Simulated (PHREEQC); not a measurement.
Part of a PHREEQC output (ion-association model, wateq4f.dat) (species under 1e-09 mol/kgw left out):

```
Initial solution 1.

-----------------------------Solution composition------------------------------

	Elements           Molality       Moles

	Cl                5.464e-02   5.464e-02
	Na                2.800e-03   2.800e-03
	Ni                3.200e-04   3.200e-04
	S(-2)             1.400e-03   1.400e-03

----------------------------Description of solution----------------------------

                                       pH  =   1.371      Charge balance
                                       pe  =   4.000
                        Activity of water  =   0.998
                 Ionic strength (mol/kgw)  =   5.492e-02
                       Mass of water (kg)  =   1.000e+00
                 Total alkalinity (eq/kg)  =  -5.120e-02
                       Temperature (°C)  =  92.00
                  Electrical balance (eq)  =   4.159e-17
 Percent error, 100*(Cat-|An|)/(Cat+|An|)  =   0.00
                               Iterations  =   9
                                  Total H  = 1.110664e+02
                                  Total O  = 5.550622e+01

----------------------------Distribution of species----------------------------

                                               Log       Log       Log    mole V
   Species          Molality    Activity  Molality  Activity     Gamma  cm³/mol

   H+              5.120e-02   4.257e-02    -1.291    -1.371    -0.080      0.00
   H2O             5.551e+01   9.981e-01     1.744    -0.001     0.000     18.69
Cl            5.464e-02
   Cl-             5.462e-02   4.270e-02    -1.263    -1.370    -0.107     (0)
   NiCl+           1.602e-05   1.267e-05    -4.795    -4.897    -0.102     (0)
   NiCl2           1.939e-06   1.964e-06    -5.712    -5.707     0.005     (0)
Na            2.800e-03
   Na+             2.800e-03   2.222e-03    -2.553    -2.653    -0.100     (0)
Ni            3.200e-04
   Ni+2            3.020e-04   1.181e-04    -3.520    -3.928    -0.408     (0)
   NiCl+           1.602e-05   1.267e-05    -4.795    -4.897    -0.102     (0)
   NiCl2           1.939e-06   1.964e-06    -5.712    -5.707     0.005     (0)
S(-2)         1.400e-03
   H2S             1.400e-03   1.418e-03    -2.854    -2.848     0.005     (0)
   HS-             1.282e-08   1.000e-08    -7.892    -8.000    -0.108     (0)

------------------------------Saturation indices-------------------------------

  Phase               SI** log IAP   log K(365 K,   1 atm)

  Bunsenite       -10.42     -1.19    9.23  NiO
  H2(g)           -10.74    -14.13   -3.39  H2
  H2O(g)           -0.10     -0.00    0.09  H2O
  H2S(g)           -1.24     -2.85   -1.61  H2S
  Halite           -5.73     -4.02    1.71  NaCl
  Millerite        -2.85    -10.56   -7.71  NiS
  Ni(OH)2         -16.08     -1.19   14.90  Ni(OH)2
  O2(g)           -43.36    -46.47   -3.11  O2
  Sulfur            4.04     -9.92  -13.96  S

**For a gas, SI = log10(fugacity). Fugacity = pressure * phi / 1 atm.
  For ideal gases, phi = 1.
```

Task: What share of the Ni does its main species hold, and what mean charge does dissolved Ni carry?

Result: Ni+2 holds 94 % of the Ni; over all its species the charge per Ni is 1.94.

Precipitation was switched off in this run. At this temperature some constants are extrapolated from 25 °C, and those without enthalpy data are left unchanged. The polysulfide entries of wateq4f.dat were taken out for this run. Rows of some solids may be left out of the saturation table. The pe isn't typed and stays at its default of 4, so the indices of metals, sulfur and redox gases mean little. Solids whose constants lack an enthalpy keep their 25 °C log K in the table.
